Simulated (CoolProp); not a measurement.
CF3OCH3 (HFE-143m) at several states: density (kg/m³) from the reference equation and from simpler models built on Tc = 104.8 °C, pc = 3.645 MPa, ω = 0.289; each cubic takes its own stable root.

Values from CoolProp's reference Helmholtz-energy equation of state, Akasaka 2012.

```json
[
 {"T (°C)": "1.25", "p (MPa)": "1.38", "phase": "liquid", "reference": "1171"},
 {"T (°C)": "96.25", "p (MPa)": "7.2", "phase": "liquid", "reference": "868.9"},
 {"T (°C)": "89.65", "p (MPa)": "3.7", "phase": "liquid", "reference": "826.1"},
 {"T (°C)": "71.95", "p (MPa)": "2.03", "phase": "liquid", "reference": "902.0"},
 {"T (°C)": "6.35", "p (MPa)": "0.115", "phase": "gas", "reference": "5.135"}
]
```

Question: How far does each simpler model (van der Waals, Redlich-Kwong) lie from the reference over these 5 states: mean and median of the absolute difference, and the worst?

Answer: 
- van der Waals: mean 42.6 %, median 41.7 %, worst -89.3 % at 71.95 °C and 2.03 MPa
- Redlich-Kwong: mean 30.9 %, median 19.8 %, worst -88.4 % at 71.95 °C and 2.03 MPa

At some of these states van der Waals, Redlich-Kwong gives the other phase, because its saturation line lies elsewhere.
